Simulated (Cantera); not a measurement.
Input (Python, Cantera):

```python
import numpy as np
import cantera as ct

gas = ct.Solution("gri30.yaml")
gas.TPX = 550, 100000, {'CH4': 1, 'H2': 0.45, 'O2': 2.62, 'N2': 9.84}
flame = ct.FreeFlame(gas, width=0.04)
flame.set_refine_criteria(ratio=3, slope=0.08, curve=0.16)
flame.transport_model = "mixture-averaged"
flame.solve(loglevel=0, auto=True)
z, T = flame.grid, flame.T
thick = (T[-1] - T[0]) / np.gradient(T, z).max()
show = ['CH4', 'H2', 'O2', 'HO2', 'CH2O', 'H2O2']
print(f"laminar burning velocity  {flame.velocity[0] * 100:.3f} cm/s")
print(f"burnt temperature         {T[-1]:.1f} K")
print(f"thermal thickness         {thick * 1e3:.4f} mm")
print(f"grid points               {len(z)}")
z0 = z[flame.heat_release_rate.argmax()]
print(f"{'z/mm':>9s}{'T/K':>9s}{'u/(m/s)':>9s}" + "".join(f"{s:>11s}" for s in show))
rows = []
for k in (-3, -2, -1.5, -1, -0.5, -0.25, 0, 0.25, 0.5, 1, 2, 4, 8):
    zz = z0 + k * thick
    rows.append([k * thick, np.interp(zz, z, T), np.interp(zz, z, flame.velocity),
                 *(np.interp(zz, z, flame.X[gas.species_index(s)]) for s in show)])
    print(f"{rows[-1][0] * 1e3:9.3f}{rows[-1][1]:9.1f}{rows[-1][2]:9.3f}" + "".join(f"{x:11.3e}" for x in rows[-1][3:]))
```

Result:

```
laminar burning velocity  122.734 cm/s
burnt temperature         2246.1 K
thermal thickness         0.3319 mm
grid points               142
     z/mm      T/K  u/(m/s)        CH4         H2         O2        HO2       CH2O       H2O2
   -0.996    550.1    1.227  7.190e-02  3.210e-02  1.884e-01  1.020e-07  5.066e-08  1.088e-08
   -0.664    551.4    1.230  7.188e-02  3.156e-02  1.884e-01  1.332e-06  8.834e-07  1.433e-07
   -0.498    556.3    1.240  7.168e-02  3.083e-02  1.883e-01  6.769e-06  5.434e-06  7.220e-07
   -0.332    590.9    1.317  7.001e-02  2.927e-02  1.866e-01  4.961e-05  5.287e-05  4.800e-06
   -0.166    889.1    1.991  5.452e-02  2.629e-02  1.652e-01  1.670e-04  5.065e-04  1.631e-05
   -0.083   1264.2    2.851  3.247e-02  2.431e-02  1.309e-01  1.881e-04  8.586e-04  1.150e-05
    0.000   1643.0    3.730  8.815e-03  2.019e-02  8.616e-02  1.425e-04  6.680e-04  1.497e-06
    0.083   1810.9    4.114  7.939e-04  1.381e-02  5.802e-02  3.199e-05  1.240e-04  5.542e-07
    0.166   1865.1    4.225  3.821e-05  1.055e-02  4.770e-02  1.397e-05  7.425e-06  4.636e-07
    0.332   1928.8    4.344  1.438e-07  9.341e-03  4.183e-02  1.027e-05  3.183e-08  3.778e-07
    0.664   2009.3    4.499  5.583e-12  8.168e-03  3.823e-02  7.406e-06  4.325e-11  2.764e-07
    1.328   2093.7    4.664  2.422e-17  6.099e-03  3.548e-02  4.875e-06  2.337e-11  1.958e-07
    2.655   2166.2    4.802  4.530e-18  3.982e-03  3.311e-02  3.176e-06  1.114e-11  1.440e-07
```

Cantera simulation using GRI-Mech 3.0 (53 species, 325 reactions); the numbers are that mechanism's predictions, not measurements. Burning velocities carry a grid error of a few per cent, more on coarse grids.
